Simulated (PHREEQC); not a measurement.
Part of a PHREEQC output (ion-association model, phreeqc.dat) (species under 1e-09 mol/kgw left out):

```
Initial solution 1.

-----------------------------Solution composition------------------------------

	Elements           Molality       Moles

	Ca                1.570e-03   1.570e-03
	Cl                3.840e-03   3.840e-03
	Fe(3)             6.370e-06   6.370e-06
	K                 2.380e-03   2.380e-03
	Mg                3.320e-05   3.320e-05
	Mn(2)             1.930e-04   1.930e-04
	Na                3.840e-03   3.840e-03
	S(6)              3.180e-03   3.180e-03

----------------------------Description of solution----------------------------

                                       pH  =   3.410
                                       pe  =   9.600
    Specific Conductance (µS/cm,  92°C)  = 3509
                        Density (g/cm³)  =   0.96452
                               Volume (L)  =   1.03751
                        Activity of water  =   1.000
                 Ionic strength (mol/kgw)  =   1.302e-02
                       Mass of water (kg)  =   1.000e+00
                 Total alkalinity (eq/kg)  =  -7.943e-04
                       Temperature (°C)  =  92.00
                  Electrical balance (eq)  =   4.131e-04
 Percent error, 100*(Cat-|An|)/(Cat+|An|)  =   2.24
                               Iterations  =   4
                                  Total H  = 1.110132e+02
                                  Total O  = 5.551895e+01

----------------------------Distribution of species----------------------------

                                               Log       Log       Log    mole V
   Species          Molality    Activity  Molality  Activity     Gamma  cm³/mol

   H+              4.362e-04   3.890e-04    -3.360    -3.410    -0.050      0.00
   OH-             1.255e-09   1.096e-09    -8.901    -8.960    -0.059     -5.17
   H2O             5.551e+01   9.997e-01     1.744    -0.000     0.000     18.69
Ca            1.570e-03
   Ca+2            1.279e-03   7.658e-04    -2.893    -3.116    -0.223    -18.92
   CaSO4           2.882e-04   2.890e-04    -3.540    -3.539     0.001      8.78
   CaHSO4+         3.255e-06   2.848e-06    -5.487    -5.545    -0.058     (0)
Cl            3.840e-03
   Cl-             3.839e-03   3.354e-03    -2.416    -2.474    -0.059     16.85
   MnCl+           1.264e-06   1.110e-06    -5.898    -5.955    -0.056      0.03
   MnCl2           1.621e-09   1.626e-09    -8.790    -8.789     0.001     43.93
   FeCl+2          1.544e-09   9.202e-10    -8.811    -9.036    -0.225     (0)
Fe(3)         6.370e-06
   Fe(OH)2+        5.131e-06   4.516e-06    -5.290    -5.345    -0.055     (0)
   FeOH+2          1.118e-06   6.664e-07    -5.951    -6.176    -0.225     (0)
   FeSO4+          9.459e-08   8.311e-08    -7.024    -7.080    -0.056     (0)
   Fe(OH)3         1.618e-08   1.623e-08    -7.791    -7.790     0.001     (0)
   Fe+3            4.494e-09   1.604e-09    -8.347    -8.795    -0.447     (0)
   Fe(SO4)2-       3.622e-09   3.170e-09    -8.441    -8.499    -0.058     (0)
   FeCl+2          1.544e-09   9.202e-10    -8.811    -9.036    -0.225     (0)
K             2.380e-03
   K+              2.321e-03   2.027e-03    -2.634    -2.693    -0.059     10.13
   KSO4-           5.918e-05   5.208e-05    -4.228    -4.283    -0.055     33.64
Mg            3.320e-05
   Mg+2            1.830e-05   1.106e-05    -4.738    -4.956    -0.219    -24.34
   MgSO4           1.490e-05   1.494e-05    -4.827    -4.826     0.001      7.13
Mn(2)         1.930e-04
   Mn+2            1.341e-04   8.126e-05    -3.872    -4.090    -0.218    -21.07
   MnSO4           5.760e-05   5.777e-05    -4.240    -4.238     0.001      7.41
   MnCl+           1.264e-06   1.110e-06    -5.898    -5.955    -0.056      0.03
   MnCl2           1.621e-09   1.626e-09    -8.790    -8.789     0.001     43.93
Na            3.840e-03
   Na+             3.802e-03   3.336e-03    -2.420    -2.477    -0.057      0.36
   NaSO4-          3.784e-05   3.330e-05    -4.422    -4.478    -0.055      8.03
S(6)          3.180e-03
   SO4-2           2.365e-03   1.408e-03    -2.626    -2.851    -0.225     14.38
   HSO4-           3.535e-04   3.094e-04    -3.452    -3.510    -0.058     41.14
   CaSO4           2.882e-04   2.890e-04    -3.540    -3.539     0.001      8.78
   KSO4-           5.918e-05   5.208e-05    -4.228    -4.283    -0.055     33.64
   MnSO4           5.760e-05   5.777e-05    -4.240    -4.238     0.001      7.41
   NaSO4-          3.784e-05   3.330e-05    -4.422    -4.478    -0.055      8.03
   MgSO4           1.490e-05   1.494e-05    -4.827    -4.826     0.001      7.13
   CaHSO4+         3.255e-06   2.848e-06    -5.487    -5.545    -0.058     (0)
   FeSO4+          9.459e-08   8.311e-08    -7.024    -7.080    -0.056     (0)
   Fe(SO4)2-       3.622e-09   3.170e-09    -8.441    -8.499    -0.058     (0)

------------------------------Saturation indices-------------------------------

  Phase               SI** log IAP   log K(365 K,   1 atm)

  Fe(OH)3(a)       -3.46      1.43    4.89  Fe(OH)3
  Goethite          4.38      1.43   -2.95  FeOOH
  Gypsum           -1.16     -5.97   -4.80  CaSO4:2H2O
  H2(g)           -26.29    -29.41   -3.11  H2
  H2O(g)           -0.13     -0.00    0.13  H2O
  Halite           -6.57     -4.95    1.61  NaCl
  Hausmannite     -13.29     34.21   47.49  Mn3O4
  Hematite         11.03      2.87   -8.16  Fe2O3
  Jarosite-K       -0.90    -14.32  -13.42  KFe3(SO4)2(OH)6
  Manganite        -9.60     15.74   25.34  MnOOH
  O2(g)           -12.80    -15.91   -3.11  O2
  Pyrochroite     -12.47      2.73   15.20  Mn(OH)2
  Pyrolusite       -3.87     28.75   32.62  MnO2:H2O
  Sylvite          -6.34     -5.17    1.17  KCl

**For a gas, SI = log10(fugacity). Fugacity = pressure * phi / 1 atm.
  For ideal gases, phi = 1.
```

Task: What share of the Mn does its main species hold, and what mean charge does dissolved Mn carry?

Result: Mn+2 holds 69 % of the Mn; over all its species the charge per Mn is 1.40.

No solid was allowed to form. The solution is supersaturated, for example in Hematite (slow to form), Goethite (slow to form), so a real one may precipitate; this is no full list. At this temperature some constants are extrapolated from 25 °C, and those without enthalpy data are left unchanged. Rows of some solids may be left out of the saturation table. Solids whose constants lack an enthalpy keep their 25 °C log K in the table.
